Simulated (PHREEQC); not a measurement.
PHREEQC input (ion-association model, wateq4f.dat):

```
SOLUTION 1
  temp 25
  units mmol/kgw
  pH 7 charge
  S(6) 0.77
  Ag 1.54
  N(5) 2.4
  Cu(2) 1.2
  C(4) 1 CO2(g) 0
END
```

Output (species under 1e-10 mol/kgw left out):

```
Initial solution 1.

-----------------------------Solution composition------------------------------

	Elements           Molality       Moles

	Ag                1.540e-03   1.540e-03
	C(4)              3.416e-02   3.416e-02  Equilibrium with CO2(g)
	Cu(2)             1.200e-03   1.200e-03
	N(5)              2.400e-03   2.400e-03
	S(6)              7.700e-04   7.700e-04

----------------------------Description of solution----------------------------

                                       pH  =   3.846      Charge balance
                                       pe  =   4.000
                        Activity of water  =   0.999
                 Ionic strength (mol/kgw)  =   5.618e-03
                       Mass of water (kg)  =   1.000e+00
                 Total alkalinity (eq/kg)  =  -3.108e-15
                       Total CO2 (mol/kg)  =   3.416e-02
                       Temperature (°C)  =  25.00
                  Electrical balance (eq)  =  -1.727e-14
 Percent error, 100*(Cat-|An|)/(Cat+|An|)  =  -0.00
                               Iterations  =   9
                                  Total H  = 1.110128e+02
                                  Total O  = 5.558498e+01

----------------------------Distribution of species----------------------------

                                               Log       Log       Log    mole V
   Species          Molality    Activity  Molality  Activity     Gamma  cm³/mol

   H+              1.533e-04   1.426e-04    -3.815    -3.846    -0.031      0.00
   H2O             5.551e+01   9.993e-01     1.744    -0.000     0.000     18.07
Ag            1.540e-03
   Ag+             1.524e-03   1.407e-03    -2.817    -2.852    -0.035     (0)
   AgSO4-          1.453e-05   1.341e-05    -4.838    -4.873    -0.035     (0)
   AgNO3           1.592e-06   1.594e-06    -5.798    -5.797     0.001     (0)
C(4)          3.416e-02
   CO2             3.400e-02   3.405e-02    -1.469    -1.468     0.001     (0)
   HCO3-           1.147e-04   1.061e-04    -3.941    -3.974    -0.034     (0)
   CuHCO3+         4.558e-05   4.208e-05    -4.341    -4.376    -0.035     (0)
   CuCO3           1.481e-07   1.483e-07    -6.830    -6.829     0.001     (0)
Cu(2)         1.200e-03
   Cu+2            1.075e-03   7.912e-04    -2.968    -3.102    -0.133     (0)
   CuSO4           7.888e-05   7.898e-05    -4.103    -4.102     0.001     (0)
   CuHCO3+         4.558e-05   4.208e-05    -4.341    -4.376    -0.035     (0)
   CuCO3           1.481e-07   1.483e-07    -6.830    -6.829     0.001     (0)
   CuOH+           6.007e-08   5.544e-08    -7.221    -7.256    -0.035     (0)
   Cu2(OH)2+2      1.852e-09   1.345e-09    -8.732    -8.871    -0.139     (0)
   Cu(OH)2         8.106e-10   8.116e-10    -9.091    -9.091     0.001     (0)
N(5)          2.400e-03
   NO3-            2.398e-03   2.210e-03    -2.620    -2.656    -0.036     (0)
   AgNO3           1.592e-06   1.594e-06    -5.798    -5.797     0.001     (0)
S(6)          7.700e-04
   SO4-2           6.693e-04   4.889e-04    -3.174    -3.311    -0.136     (0)
   CuSO4           7.888e-05   7.898e-05    -4.103    -4.102     0.001     (0)
   AgSO4-          1.453e-05   1.341e-05    -4.838    -4.873    -0.035     (0)
   HSO4-           7.338e-06   6.779e-06    -5.134    -5.169    -0.034     (0)

------------------------------Saturation indices-------------------------------

  Phase               SI** log IAP   log K(298 K,   1 atm)

  Ag2CO3           -5.09    -16.16  -11.07  Ag2CO3
  Ag2O            -10.59      1.99   12.58  Ag2O
  AgMetal           6.66     -6.85  -13.51  Ag
  Antlerite        -5.52      2.77    8.29  Cu3(OH)4SO4
  Azurite          -5.62     -1.87    3.75  Cu3(OH)2(CO3)2
  Brochantite      -7.98      7.36   15.34  Cu4(OH)6SO4
  Chalcanthite     -3.77     -6.41   -2.64  CuSO4:5H2O
  CO2(g)            0.00     -1.47   -1.47  CO2
  Cu(OH)2          -4.05      4.59    8.64  Cu(OH)2
  Cu2(OH)3NO3      -6.56      2.68    9.24  Cu2(OH)3NO3
  CuCO3            -3.93    -13.56   -9.63  CuCO3
  CuOCuSO4        -13.35     -1.82   11.53  CuO:CuSO4
  CuSO4            -9.42     -6.41    3.01  CuSO4
  H2(g)           -15.69    -18.84   -3.15  H2
  H2O(g)           -1.51     -0.00    1.51  H2O
  Langite          -9.43      7.36   16.79  Cu4(OH)6SO4:H2O
  Malachite        -3.79      1.36    5.15  Cu2(OH)2CO3
  O2(g)           -51.80    -54.70   -2.89  O2
  Tenorite         -3.03      4.59    7.62  CuO

**For a gas, SI = log10(fugacity). Fugacity = pressure * phi / 1 atm.
  For ideal gases, phi = 1.
```

This is a speciation only: nothing precipitates in the calculation. Rows of some solids may be left out of the saturation table. The pe isn't typed and stays at its default of 4, so the indices of metals, sulfur and redox gases mean little.
